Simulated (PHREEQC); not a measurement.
Part of a PHREEQC output (ion-association model, phreeqc.dat) (species under 1e-09 mol/kgw left out):

```
Initial solution 1.

-----------------------------Solution composition------------------------------

	Elements           Molality       Moles

	Cl                3.200e-01   3.200e-01
	Li                2.200e-03   2.200e-03
	S(6)              1.100e-03   1.100e-03
	Sr                1.600e-01   1.600e-01

----------------------------Description of solution----------------------------

                                       pH  =   6.990      Charge balance
                                       pe  =   4.000
    Specific Conductance (µS/cm,  20°C)  = 24282
                        Density (g/cm³)  =   1.02029
                               Volume (L)  =   1.00509
                        Activity of water  =   0.992
                 Ionic strength (mol/kgw)  =   4.807e-01
                       Mass of water (kg)  =   1.000e+00
                 Total alkalinity (eq/kg)  =   1.352e-17
                       Temperature (°C)  =  20.00
                  Electrical balance (eq)  =   7.100e-17
 Percent error, 100*(Cat-|An|)/(Cat+|An|)  =   0.00
                               Iterations  =   6
                                  Total H  = 1.110124e+02
                                  Total O  = 5.551062e+01

----------------------------Distribution of species----------------------------

                                               Log       Log       Log    mole V
   Species          Molality    Activity  Molality  Activity     Gamma  cm³/mol

   H+              1.333e-07   1.023e-07    -6.875    -6.990    -0.115      0.00
   OH-             1.041e-07   6.639e-08    -6.983    -7.178    -0.195     -3.21
   H2O             5.551e+01   9.918e-01     1.744    -0.004     0.000     18.05
Cl            3.200e-01
   Cl-             3.200e-01   2.095e-01    -0.495    -0.679    -0.184     18.49
Li            2.200e-03
   Li+             2.199e-03   1.563e-03    -2.658    -2.806    -0.148     -0.70
   LiSO4-          9.416e-07   6.452e-07    -6.026    -6.190    -0.164     (0)
S(6)          1.100e-03
   SrSO4           6.506e-04   7.267e-04    -3.187    -3.139     0.048     24.04
   SO4-2           4.485e-04   9.459e-05    -3.348    -4.024    -0.676     16.18
   LiSO4-          9.416e-07   6.452e-07    -6.026    -6.190    -0.164     (0)
   HSO4-           1.151e-09   8.452e-10    -8.939    -9.073    -0.134     40.47
Sr            1.600e-01
   Sr+2            1.593e-01   4.183e-02    -0.798    -1.378    -0.581    -16.60
   SrSO4           6.506e-04   7.267e-04    -3.187    -3.139     0.048     24.04
   SrOH+           3.037e-08   2.081e-08    -7.518    -7.682    -0.164     (0)

------------------------------Saturation indices-------------------------------

  Phase               SI** log IAP   log K(293 K,   1 atm)

  Celestite         1.23     -5.40   -6.63  SrSO4
  H2(g)           -22.02    -25.11   -3.09  H2
  H2O(g)           -1.64     -0.00    1.63  H2O
  O2(g)           -40.96    -43.81   -2.85  O2

**For a gas, SI = log10(fugacity). Fugacity = pressure * phi / 1 atm.
  For ideal gases, phi = 1.
```

**Question.** What share of the S does its main species hold, and what mean charge does dissolved S carry?

**Answer.** SrSO4 holds 59 % of the S; over all its species the charge per S is -0.82.

No solid was allowed to form. The solution is supersaturated, for example in Celestite, so a real one may precipitate; this is no full list. Species that the database lacks are ignored. Rows of some solids may be left out of the saturation table. The pe isn't typed and stays at its default of 4, so the indices of metals, sulfur and redox gases mean little.
